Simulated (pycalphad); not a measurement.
Computed with pycalphad from the COST 507 light-alloy database (1999), at 1 atm. These are 1990s assessments: newer ones move some temperatures and phases. Phase fractions are per mole of atoms.

**Question.** Give the equilibrium state of Hf-33.35B (at.%) at 1400 K.

**Answer.** BM, fraction 0.666, with 50.0 B at.%; HCP_A3, fraction 0.334, with 0.22 B at.%.

**Question.** Give the equilibrium state of Hf-33.35B (at.%) at 2600 K.

**Answer.** 
```
T = 2600.00 K, P = 101325 Pa, N = 1 mol of atoms
G = -224437 J/mol, H = 61591 J/mol, S = 110.01 J/(mol K)  (SER reference)
chemical potentials (J/mol): Hf -226828, B -219659
phase             fraction      x(Hf)       x(B)
LIQUID              0.8489     0.7258     0.2742
B2M                 0.1511     0.3333     0.6667
```

Database names, with the compositions (at.%) that they take in these runs: B2M: B 67 Hf 33; BM: Hf 50 B 50. HCP_A3 is hcp.
